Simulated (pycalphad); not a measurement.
An equivalent pycalphad script:

```python
from pycalphad import Database, equilibrium, calculate, variables as v
import numpy as np
db = Database('COST507.tdb')
comps = ['HF', 'B', 'VA']
phases = ['B2M', 'BCC_A2', 'BETA_RHOMBO_B', 'BM', 'HCP_A3', 'LIQUID']
eq = equilibrium(db, comps, phases, {v.X('B'): 0.277, v.T: np.arange(3900, 499, -75), v.P: 101325, v.N: 1}, output=['HM', 'SM'])
```

All values are pycalphad results on the COST 507 light-alloy database (1999) (1 atm), not direct measurements. The database dates from 1999; later assessments differ in places, in temperatures and in the compounds included. Amounts are mole fractions of atoms. Kinetics are ignored, which matters at the lower temperatures.

Results at three of the temperatures:

```
T = 3300.00 K, P = 101325 Pa, N = 1 mol of atoms
G = -310486 J/mol, H = 108575 J/mol, S = 126.99 J/(mol K)  (SER reference)
chemical potentials (J/mol): Hf -320233, B -285046
phase             fraction      x(Hf)       x(B)
LIQUID              1.0000     0.7230     0.2770
```

```
T = 2475.00 K, P = 101325 Pa, N = 1 mol of atoms
G = -210490 J/mol, H = 68188 J/mol, S = 112.60 J/(mol K)  (SER reference)
chemical potentials (J/mol): Hf -208276, B -216268
phase             fraction      x(Hf)       x(B)
LIQUID              0.9211     0.7564     0.2436
B2M                 0.0789     0.3333     0.6667
```

```
T = 1800.00 K, P = 101325 Pa, N = 1 mol of atoms
G = -146382 J/mol, H = 182 J/mol, S = 81.42 J/(mol K)  (SER reference)
chemical potentials (J/mol): Hf -127590, B -195431
phase             fraction      x(Hf)       x(B)
BM                  0.5466     0.5000     0.5000
HCP_A3              0.4534     0.9918     0.0082
```

Changes of the phase set, refined by bisection:

| T (°C) | phases above | phases below |
|---|---|---|
| 2338.3 | LIQUID | B2M + LIQUID |
| 2104.0 | B2M + LIQUID | BM + LIQUID |
| 1880.5 | BM + LIQUID | BCC_A2 + BM |
| 1790.6 | BCC_A2 + BM | BM + HCP_A3 |

Database names, with the compositions (at.%) that they take in these runs: B2M: B 67 Hf 33; BM: Hf 50 B 50. BCC_A2 is bcc; HCP_A3 is hcp.
